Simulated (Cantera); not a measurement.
## Equilibrium for silicon oxide and oxynitride deposition: HMDSO + N₂O + H₂

Feed: 1 mol HMDSO, a varied amount of N₂O, 3 mol H₂, at 2.10 Torr.

These are equilibrium values from Cantera (NASA tables, ideal gas, pure condensed phases), not measurements of a reactor. Candidate condensed phases: C, C₆H₆, C₇H₈, C₈H₁₈, H₂O, Si, SiC, SiO₂, Si₂N₂O, Si₃N₄; 151 gas species. The feed counts by its element totals alone. Mutual solubility and eutectic melting of coexisting phases are not modelled. The tables hold silica as quartz up to 1696 K and as liquid above; real silica turns to tridymite and cristobalite and melts near 1996 K. Rates play no part.

Q: Map the stable condensed phases over T = 923, 1023, 1123, 1223, 1323, 1423, 1523, 1623, 1723, 1823, 1923 K and n(N₂O) in mol = 5.3, 6.3, 7.6, 9.1, 11, 13, 16, 19, 23, 28.

A: 
```
T in K \ n(N₂O) in mol
         5.3 6.3 7.6 9.1  11  13  16  19  23  28
   1923    A   A   B   C   C   C   C   C   C   C
   1823    A   A   C   C   C   C   C   C   C   C
   1723    A   A   C   C   C   C   C   C   C   C
   1623    D   D   C   C   C   C   C   C   C   C
   1523    D   E   E   C   C   C   C   C   C   C
   1423    F   E   E   C   C   C   C   C   C   C
   1323    F   E   E   C   C   C   C   C   C   C
   1223    F   E   E   C   C   C   C   C   C   C
   1123    G   H   H   C   C   C   C   C   C   C
   1023    H   H   H   C   C   C   C   C   C   C
    923    H   H   H   C   C   C   C   C   C   C
```
A: SiC; B: gas only; C: SiO₂; D: SiC + Si₂N₂O; E: SiO₂ + Si₂N₂O; F: C + Si₂N₂O; G: C + SiO₂ + Si₂N₂O; H: C + SiO₂.
